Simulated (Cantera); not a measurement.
What does this Cantera script print?

```python
import numpy as np
import cantera as ct

gas_names = """
    TiOCL2 O2 TiCL3 O TiCL4 O3
""".split()
cond_names = """
    TiCL4(L) TiO(a) TiO(b) TiO(L) TiO2(ru) TiO2(L) TiCL2(s) Ti2O3(a) Ti2O3(b) Ti2O3(L) Ti4O7(s) Ti4O7(L)
""".split()


# ... load() reads the species with a 1 bar reference pressure and builds the phases ...
species = {s.name: s for s in load("nasa_gas.yaml", gas_names) + load("nasa_condensed.yaml", cond_names)}
# Each term lists the table entries of one substance; the one whose range holds T is used.
reactions = {
    '4 TiOCl2(g) = 2 TiCl4 + 2 TiO + O2(g)':
        [(-4, ['TiOCL2']), (2, ['TiCL4(L)']), (2, ['TiO(a)', 'TiO(b)', 'TiO(L)']), (1, ['O2'])],
    'TiO2 + 2 TiCl3(g) = 3 TiCl2 + 2 O(g)':
        [(-1, ['TiO2(ru)', 'TiO2(L)']), (-2, ['TiCL3']), (3, ['TiCL2(s)']), (2, ['O'])],
    '2 TiO2 + Ti2O3 = Ti4O7':
        [(-2, ['TiO2(ru)', 'TiO2(L)']), (-1, ['Ti2O3(a)', 'Ti2O3(b)', 'Ti2O3(L)']), (1, ['Ti4O7(s)', 'Ti4O7(L)'])],
    '3 TiO2 + 3 TiCl4(g) = 2 O3(g) + 6 TiCl2':
        [(-3, ['TiO2(ru)', 'TiO2(L)']), (-3, ['TiCL4']), (2, ['O3']), (6, ['TiCL2(s)'])],
}


def pick(names, T):
    return next(species[n] for n in names if species[n].thermo.min_temp <= T <= species[n].thermo.max_temp)


results = []
for label, terms in reactions.items():
    print(label)
    print("     T/K   dH/kJ  dS/(J/K)   dG/kJ   log10 K")
    for T in [373, 383, 393, 403, 413, 423, 433, 443, 453, 463, 473]:
        used = [(nu, pick(names, T)) for nu, names in terms]
        dH = sum(nu * s.thermo.h(T) for nu, s in used) / 1e6
        dS = sum(nu * s.thermo.s(T) for nu, s in used) / 1e3
        dG = dH - T * dS / 1e3
        logK = -dG * 1e6 / (ct.gas_constant * T * np.log(10))
        results.append((label, T, dH, dS, dG, logK, [s.name for _, s in used]))
        print(f"{T:8g} {dH:8.1f} {dS:8.1f} {dG:8.1f} {logK:8.2f}")
```

Result:

```
4 TiOCl2(g) = 2 TiCl4 + 2 TiO + O2(g)
     T/K   dH/kJ  dS/(J/K)   dG/kJ   log10 K
     373   -503.2   -479.7   -324.2    45.41
     383   -502.1   -476.8   -319.5    43.57
     393   -501.0   -474.0   -314.7    41.83
     403   -499.9   -471.2   -310.0    40.18
     413   -498.8   -468.5   -305.3    38.61
     423   -497.7   -465.9   -300.6    37.12
     433   -496.6   -463.4   -296.0    35.70
     443   -495.5   -460.9   -291.3    34.35
     453   -494.4   -458.4   -286.8    33.06
     463   -493.3   -456.0   -282.2    31.83
     473   -492.2   -453.7   -277.6    30.66
TiO2 + 2 TiCl3(g) = 3 TiCl2 + 2 O(g)
     T/K   dH/kJ  dS/(J/K)   dG/kJ   log10 K
     373    978.9    -89.0   1012.2  -141.74
     383    979.4    -87.8   1013.0  -138.16
     393    979.8    -86.7   1013.9  -134.76
     403    980.3    -85.6   1014.8  -131.53
     413    980.7    -84.5   1015.6  -128.45
     423    981.1    -83.5   1016.5  -125.52
     433    981.6    -82.5   1017.3  -122.72
     443    982.0    -81.6   1018.1  -120.04
     453    982.4    -80.6   1018.9  -117.49
     463    982.8    -79.7   1019.7  -115.04
     473    983.2    -78.9   1020.5  -112.70
2 TiO2 + Ti2O3 = Ti4O7
     T/K   dH/kJ  dS/(J/K)   dG/kJ   log10 K
     373      5.9     21.1     -1.9     0.27
     383      5.9     21.1     -2.2     0.29
     393      5.9     21.1     -2.4     0.31
     403      5.9     21.0     -2.6     0.33
     413      5.8     20.9     -2.8     0.35
     423      5.8     20.7     -3.0     0.37
     433      5.7     20.5     -3.2     0.39
     443      5.6     20.2     -3.4     0.40
     453      5.4     19.9     -3.6     0.42
     463      5.3     19.6     -3.8     0.43
     473      4.0     16.8     -4.0     0.44
3 TiO2 + 3 TiCl4(g) = 2 O3(g) + 6 TiCl2
     T/K   dH/kJ  dS/(J/K)   dG/kJ   log10 K
     373   2317.6   -204.3   2393.8  -335.22
     383   2318.0   -203.2   2395.9  -326.75
     393   2318.4   -202.2   2397.9  -318.70
     403   2318.8   -201.2   2399.9  -311.06
     413   2319.2   -200.3   2401.9  -303.78
     423   2319.6   -199.3   2403.9  -296.84
     433   2320.0   -198.4   2405.9  -290.23
     443   2320.4   -197.5   2407.9  -283.91
     453   2320.8   -196.6   2409.8  -277.87
     463   2321.2   -195.7   2411.8  -272.09
     473   2321.6   -194.9   2413.8  -266.55
```

Standard-state values (1 bar) from the NASA 1993 polynomials, evaluated with Cantera. TiO: taken at fixed stoichiometry. Condensed species are held in their standard states even where they would react or evaporate.
